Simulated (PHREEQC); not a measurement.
PHREEQC input (ion-association model, wateq4f.dat):

```
SOLUTION 1
  temp 70
  units mmol/kgw
  pH 7 charge
  N(5) 2.6
  Zn 1.3
END
```

Output:

```
Initial solution 1.

-----------------------------Solution composition------------------------------

	Elements           Molality       Moles

	N(5)              2.600e-03   2.600e-03
	Zn                1.300e-03   1.300e-03

----------------------------Description of solution----------------------------

                                       pH  =   5.339      Charge balance
                                       pe  =   4.000
                        Activity of water  =   1.000
                 Ionic strength (mol/kgw)  =   3.895e-03
                       Mass of water (kg)  =   1.000e+00
                 Total alkalinity (eq/kg)  =   4.054e-13
                       Temperature (°C)  =  70.00
                  Electrical balance (eq)  =   5.377e-12
 Percent error, 100*(Cat-|An|)/(Cat+|An|)  =   0.00
                               Iterations  =   6
                                  Total H  = 1.110124e+02
                                  Total O  = 5.551402e+01

----------------------------Distribution of species----------------------------

                                               Log       Log       Log    mole V
   Species          Molality    Activity  Molality  Activity     Gamma  cm³/mol

   H+              4.905e-06   4.585e-06    -5.309    -5.339    -0.029      0.00
   OH-             3.622e-08   3.362e-08    -7.441    -7.473    -0.032     (0)
   H2O             5.551e+01   9.999e-01     1.744    -0.000     0.000     18.43
H(0)          2.015e-22
   H2              1.008e-22   1.008e-22   -21.997   -21.996     0.000     (0)
N(5)          2.600e-03
   NO3-            2.600e-03   2.411e-03    -2.585    -2.618    -0.033     (0)
O(0)          3.399e-36
   O2              1.700e-36   1.701e-36   -35.770   -35.769     0.000     (0)
Zn            1.300e-03
   Zn+2            1.295e-03   9.740e-04    -2.888    -3.011    -0.124     (0)
   ZnOH+           4.868e-06   4.521e-06    -5.313    -5.345    -0.032     (0)
   Zn(OH)2         5.826e-10   5.831e-10    -9.235    -9.234     0.000     (0)
   Zn(OH)3-        4.330e-16   4.021e-16   -15.363   -15.396    -0.032     (0)
   Zn(OH)4-2       1.869e-23   1.390e-23   -22.728   -22.857    -0.129     (0)

------------------------------Saturation indices-------------------------------

  Phase               SI** log IAP   log K(343 K,   1 atm)

  H2(g)           -18.68    -22.00   -3.32  H2
  H2O(g)           -0.50     -0.00    0.50  H2O
  O2(g)           -32.68    -35.77   -3.09  O2
  Zincite(c)       -1.37      7.67    9.04  ZnO
  Zn(NO3)2:6H2O   -12.22     -8.25    3.97  Zn(NO3)2:6H2O
  Zn(OH)2-a        -4.78      7.67   12.45  Zn(OH)2
  Zn(OH)2-b        -4.08      7.67   11.75  Zn(OH)2
  Zn(OH)2-c        -4.53      7.67   12.20  Zn(OH)2
  Zn(OH)2-e        -3.83      7.67   11.50  Zn(OH)2
  Zn(OH)2-g        -4.04      7.67   11.71  Zn(OH)2
  ZnMetal         -33.23    -11.01   22.22  Zn
  ZnO(a)           -3.64      7.67   11.31  ZnO

**For a gas, SI = log10(fugacity). Fugacity = pressure * phi / 1 atm.
  For ideal gases, phi = 1.
```

This is a speciation only: nothing precipitates in the calculation. Constants without temperature data keep their 25 °C values here. Rows of some solids may be left out of the saturation table. The pe isn't typed and stays at its default of 4, so the indices of metals, sulfur and redox gases mean little. Solids whose constants lack an enthalpy keep their 25 °C log K in the table.
